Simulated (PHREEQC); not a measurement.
PHREEQC input (Pitzer model, pitzer.dat):

```
SOLUTION 1
  temp 77
  units mol/kgw
  pH 7 charge
  S(6) 0.5738
  K 0.0076
  B 8.9e-05
END
```

Output (species under 1e-12 mol/kgw left out):

```
Initial solution 1.

-----------------------------Solution composition------------------------------

	Elements           Molality       Moles

	B                 8.900e-05   8.900e-05
	K                 7.600e-03   7.600e-03
	S(6)              5.738e-01   5.738e-01

----------------------------Description of solution----------------------------

                                       pH  =   0.298      Charge balance
                                       pe  =   4.000
    Specific Conductance (µS/cm,  77°C)  = 387657
                        Density (g/cm³)  =   1.00577
                               Volume (L)  =   1.05051
                        Activity of water  =   0.979
                 Ionic strength (mol/kgw)  =   6.562e-01
                       Mass of water (kg)  =   1.000e+00
                 Total alkalinity (eq/kg)  =  -1.140e+00
                       Temperature (°C)  =  77.00
                  Electrical balance (eq)  =   1.482e-09
 Percent error, 100*(Cat-|An|)/(Cat+|An|)  =   0.00
                               Iterations  =  20
                         Gamma iterations  =   5
                      Osmotic coefficient  =   0.97344
                         Density of water  =   0.97363
                                  Total H  = 1.121527e+02
                                  Total O  = 5.780168e+01

----------------------------Distribution of species----------------------------

                                                    MacInnes  MacInnes
                                MacInnes       Log       Log       Log    mole V
   Species          Molality    Activity  Molality  Activity     Gamma  cm³/mol

   H+              6.074e-01   5.035e-01    -0.217    -0.298    -0.081      0.00
   H2O             5.551e+01   9.794e-01     1.744    -0.009     0.000     18.50
B             8.900e-05
   B(OH)3          8.900e-05   8.894e-05    -4.051    -4.051    -0.000     41.65
K             7.600e-03
   K+              7.600e-03   4.514e-03    -2.119    -2.345    -0.226     10.66
S(6)          5.738e-01
   HSO4-           5.326e-01   3.875e-01    -0.274    -0.412    -0.138     42.41
   SO4-2           4.120e-02   1.703e-03    -1.385    -2.769    -1.384     18.35

------------------------------Saturation indices-------------------------------

  Phase               SI** log IAP   log K(350 K,   1 atm)

  Arcanite         -5.96     -7.46   -1.50  K2SO4
  Boric_acid,s     -4.02     -4.05   -0.03  B(OH)3
  H2O(g)           -0.40     -0.01    0.39  H2O
  K2B4O7:4H2O     -34.20    -20.29   13.91  K2B4O7:4H2O
  KB5O8:4H2O      -26.95    -22.27    4.67  KB5O8:4H2O
  Misenite        -29.13    -39.93  -10.81  K8H6(SO4)7

**For a gas, SI = log10(fugacity). Fugacity = pressure * phi / 1 atm.
  For ideal gases, phi = 1.
```

No solid was allowed to form. Constants without temperature data keep their 25 °C values here. Rows of some solids may be left out of the saturation table. The pe isn't typed and stays at its default of 4, so the indices of metals, sulfur and redox gases mean little. Solids whose constants lack an enthalpy keep their 25 °C log K in the table.
